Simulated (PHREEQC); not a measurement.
PHREEQC input (ion-association model, phreeqc.dat):

```
SOLUTION 1
  temp 25
  units mol/kgw
  pH 7 charge
  N(5) 0.071
  S(6) 0.2
  Cu(2) 0.2
END
```

Output (species under 1e-12 mol/kgw left out):

```
Initial solution 1.

-----------------------------Solution composition------------------------------

	Elements           Molality       Moles

	Cu(2)             2.000e-01   2.000e-01
	N(5)              7.100e-02   7.100e-02
	S(6)              2.000e-01   2.000e-01

----------------------------Description of solution----------------------------

                                       pH  =   1.675      Charge balance
                                       pe  =   4.000
    Specific Conductance (µS/cm,  25°C)  = 24807
                        Density (g/cm³)  =   1.02994
                               Volume (L)  =   1.00627
                        Activity of water  =   0.993
                 Ionic strength (mol/kgw)  =   4.451e-01
                       Mass of water (kg)  =   1.000e+00
                 Total alkalinity (eq/kg)  =  -7.100e-02
                       Temperature (°C)  =  25.00
                  Electrical balance (eq)  =  -7.191e-10
 Percent error, 100*(Cat-|An|)/(Cat+|An|)  =  -0.00
                               Iterations  =  12
                                  Total H  = 1.110834e+02
                                  Total O  = 5.651922e+01

----------------------------Distribution of species----------------------------

                                               Log       Log       Log    mole V
   Species          Molality    Activity  Molality  Activity     Gamma  cm³/mol

   H+              2.754e-02   2.116e-02    -1.560    -1.675    -0.114      0.00
   H2O             5.551e+01   9.930e-01     1.744    -0.003     0.000     18.07
Cu(2)         2.000e-01
   Cu+2            1.153e-01   2.977e-02    -0.938    -1.526    -0.588    -25.48
   CuSO4           8.474e-02   9.389e-02    -1.072    -1.027     0.045     13.09
   CuOH+           2.121e-08   1.397e-08    -7.673    -7.855    -0.181     (0)
   Cu2(OH)2+2      2.988e-10   8.540e-11    -9.525   -10.069    -0.544     (0)
   Cu(OH)2         1.236e-12   1.370e-12   -11.908   -11.863     0.045     (0)
N(5)          7.100e-02
   NO3-            7.100e-02   4.425e-02    -1.149    -1.354    -0.205     30.13
S(6)          2.000e-01
   CuSO4           8.474e-02   9.389e-02    -1.072    -1.027     0.045     13.09
   SO4-2           7.180e-02   1.545e-02    -1.144    -1.811    -0.667     16.91
   HSO4-           4.346e-02   3.178e-02    -1.362    -1.498    -0.136     40.84

------------------------------Saturation indices-------------------------------

  Phase               SI** log IAP   log K(298 K,   1 atm)

  H2(g)           -11.40    -14.50   -3.10  H2
  H2O(g)           -1.51     -0.00    1.50  H2O
  O2(g)           -60.50    -63.39   -2.89  O2

**For a gas, SI = log10(fugacity). Fugacity = pressure * phi / 1 atm.
  For ideal gases, phi = 1.
```

No solid was allowed to form. Rows of some solids may be left out of the saturation table. The pe isn't typed and stays at its default of 4, so the indices of metals, sulfur and redox gases mean little.
